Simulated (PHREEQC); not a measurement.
Part of a PHREEQC output (Pitzer model, pitzer.dat) (species under 1e-09 mol/kgw left out):

```
Initial solution 1.

-----------------------------Solution composition------------------------------

	Elements           Molality       Moles

	Br                1.300e+00   1.300e+00
	K                 1.300e+00   1.300e+00
	Na                4.200e-01   4.200e-01
	S(6)              6.500e-01   6.500e-01

----------------------------Description of solution----------------------------

                                       pH  =   0.286      Charge balance
                                       pe  =   4.000
    Specific Conductance (µS/cm,  20°C)  = 181561
                        Density (g/cm³)  =   1.14608
                               Volume (L)  =   1.07121
                        Activity of water  =   0.933
                 Ionic strength (mol/kgw)  =   2.350e+00
                       Mass of water (kg)  =   1.000e+00
                 Total alkalinity (eq/kg)  =  -8.800e-01
                       Temperature (°C)  =  20.00
                  Electrical balance (eq)  =  -3.320e-10
 Percent error, 100*(Cat-|An|)/(Cat+|An|)  =  -0.00
                               Iterations  =  20
                         Gamma iterations  =   5
                      Osmotic coefficient  =   0.93360
                         Density of water  =   0.99820
                                  Total H  = 1.118924e+02
                                  Total O  = 5.810622e+01

----------------------------Distribution of species----------------------------

                                                    MacInnes  MacInnes
                                MacInnes       Log       Log       Log    mole V
   Species          Molality    Activity  Molality  Activity     Gamma  cm³/mol

   H+              4.301e-01   5.175e-01    -0.366    -0.286     0.080      0.00
   H2O             5.551e+01   9.334e-01     1.744    -0.030     0.000     18.05
Br            1.300e+00
   Br-             1.300e+00   7.775e-01     0.114    -0.109    -0.223     25.47
K             1.300e+00
   K+              1.300e+00   7.593e-01     0.114    -0.120    -0.234     10.38
Na            4.200e-01
   Na+             4.200e-01   3.069e-01    -0.377    -0.513    -0.136      0.08
S(6)          6.500e-01
   HSO4-           4.499e-01   2.277e-01    -0.347    -0.643    -0.296     41.10
   SO4-2           2.001e-01   5.301e-03    -0.699    -2.276    -1.577     21.36

------------------------------Saturation indices-------------------------------

  Phase               SI** log IAP   log K(293 K,   1 atm)

  Arcanite         -0.57     -2.51   -1.95  K2SO4
  Glaserite        -1.55     -5.42   -3.88  NaK3(SO4)2
  H2O(g)           -1.66     -0.03    1.63  H2O
  Mirabilite       -2.14     -3.60   -1.46  Na2SO4:10H2O
  Misenite         -7.80    -18.60  -10.81  K8H6(SO4)7
  Thenardite       -3.03     -3.30   -0.28  Na2SO4

**For a gas, SI = log10(fugacity). Fugacity = pressure * phi / 1 atm.
  For ideal gases, phi = 1.
```

Problem. What share of the S does its main species hold, and what mean charge does dissolved S carry?

Solution. HSO4- holds 69 % of the S; over all its species the charge per S is -1.31.

No solid was allowed to form. In brines, pH and single-ion activities rest on the MacInnes convention. Rows of some solids may be left out of the saturation table. The pe isn't typed and stays at its default of 4, so the indices of metals, sulfur and redox gases mean little.
